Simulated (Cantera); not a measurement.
A freely propagating, adiabatic, planar premixed flame of C2H6 : O2 : N2 = 1 : 4.73 : 13.2 (molar parts), equivalence ratio 0.74, unburnt at 598 K and 3.85 atm; mixture-averaged transport, grid criteria slope 0.08 and curve 0.16, no radiation.

Model: GRI-Mech 3.0 (53 species, 325 reactions), integrated in Cantera. Burning velocities carry a grid error of a few per cent, more on coarse grids.

Question: How do the results move with these cheaper or finer settings: unity-Lewis-number transport; multicomponent transport; multicomponent+Soret transport; grid criteria slope 0.5, curve 1; grid criteria slope 0.25, curve 0.5; grid criteria slope 0.03, curve 0.06?

Answer: 
```
setting                               laminar burning velocity  thermal thickness  peak x(C2H)  peak x(CO)  grid points
------------------------------------  ------------------------  -----------------  -----------  ----------  -----------
as above                                              119 cm/s          0.0808 mm      1.48e-6      0.0530          152
unity-Lewis-number transport                          102 cm/s          0.0834 mm      1.35e-6      0.0472          152
multicomponent transport                              120 cm/s          0.0818 mm      1.50e-6      0.0533          152
multicomponent+Soret transport                        118 cm/s          0.0821 mm      1.47e-6      0.0531          152
grid criteria slope 0.5, curve 1                      134 cm/s          0.0876 mm      1.54e-6      0.0545           37
grid criteria slope 0.25, curve 0.5                   125 cm/s          0.0834 mm      1.51e-6      0.0537           58
grid criteria slope 0.03, curve 0.06                  116 cm/s          0.0801 mm      1.46e-6      0.0528          371
```
The base run took around 15 core-seconds (rough).
Unity Lewis numbers drop preferential diffusion, which matters most where H2 and H carry the flame; Soret adds thermal diffusion.
